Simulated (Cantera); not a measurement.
What does this Cantera script print?

```python
import numpy as np
import cantera as ct

gas = ct.Solution("gri30.yaml")
gas.TPX = 1273, 1300000, {'CH4': 1, 'CO2': 3.6}
reactor = ct.IdealGasConstPressureReactor(gas, energy="off", clone=False)
net = ct.ReactorNet([reactor])
net.rtol, net.atol = 1e-08, 1e-18
show = ['CH4', 'CO2', 'H2O2', 'OH', 'CH2CO']
times = np.geomspace(4e-06, 100, 15)

steps = ct.SolutionArray(gas, extra=["t"])
rows = []
print(f"{'t/s':>10s}{'T/K':>9s}{'P/Pa':>11s}" + "".join(f"{s:>11s}" for s in show))
for t in times:
    while net.time < t:
        t_next = net.step()
        steps.append(gas.state, t=t_next)
    rows.append([np.interp(t, steps.t, y) for y in (steps.T, steps.P, *steps(*show).X.T)])
    print(f"{t:10.3e}{rows[-1][0]:9.1f}{rows[-1][1]:11.4g}" + "".join(f"{x:11.3e}" for x in rows[-1][2:]))
rate = np.gradient(steps.T, steps.t)
print("integrator steps:", len(steps.t))
if steps.T.max() > steps.T[0] + 200:
    print(f"time of steepest temperature rise: {steps.t[rate.argmax()]:.4e} s")
gas.TPX = 1273, 1300000, {'CH4': 1, 'CO2': 3.6}
gas.equilibrate("TP")
print(f"equilibrium (TP): T = {gas.T:.1f} K  " + "  ".join(f"{s} {gas[s].X[0]:.3e}" for s in show))
```

Result:

```
       t/s      T/K       P/Pa        CH4        CO2       H2O2         OH      CH2CO
 4.000e-06   1273.0    1.3e+06  2.174e-01  7.826e-01  1.485e-22  4.868e-13  1.108e-22
 1.350e-05   1273.0    1.3e+06  2.174e-01  7.826e-01  7.616e-22  4.868e-13  4.245e-21
 4.559e-05   1273.0    1.3e+06  2.174e-01  7.826e-01  2.095e-21  4.871e-13  1.648e-19
 1.539e-04   1273.0    1.3e+06  2.174e-01  7.826e-01  2.526e-21  4.904e-13  6.334e-18
 5.197e-04   1273.0    1.3e+06  2.174e-01  7.826e-01  2.444e-21  5.070e-13  2.030e-16
 1.755e-03   1273.0    1.3e+06  2.174e-01  7.826e-01  2.470e-21  5.201e-13  3.393e-15
 5.924e-03   1273.0    1.3e+06  2.174e-01  7.826e-01  2.598e-21  5.473e-13  4.124e-14
 2.000e-02   1273.0    1.3e+06  2.173e-01  7.826e-01  3.086e-21  6.497e-13  5.032e-13
 6.752e-02   1273.0    1.3e+06  2.171e-01  7.826e-01  5.298e-21  1.094e-12  6.974e-12
 2.280e-01   1273.0    1.3e+06  2.165e-01  7.824e-01  1.853e-20  3.265e-12  1.266e-10
 7.697e-01   1273.0    1.3e+06  2.143e-01  7.812e-01  1.223e-19  1.247e-11  2.672e-09
 2.599e+00   1273.0    1.3e+06  2.070e-01  7.744e-01  1.243e-18  4.837e-11  5.205e-08
 8.773e+00   1273.0    1.3e+06  1.850e-01  7.436e-01  1.727e-17  1.931e-10  6.270e-07
 2.962e+01   1273.0    1.3e+06  1.282e-01  6.490e-01  3.167e-16  8.365e-10  7.201e-06
 1.000e+02   1273.0    1.3e+06  9.006e-02  5.587e-01  1.618e-15  1.892e-09  1.136e-05
integrator steps: 1517
equilibrium (TP): T = 1273.0 K  CH4 2.223e-04  CO2 2.492e-01  H2O2 3.179e-16  OH 8.387e-10  CH2CO 1.395e-09
```

Cantera simulation using GRI-Mech 3.0 (53 species, 325 reactions); the numbers are that mechanism's predictions, not measurements. The pressure lies above the range GRI-Mech 3.0 was tuned for (to about 10 atm).
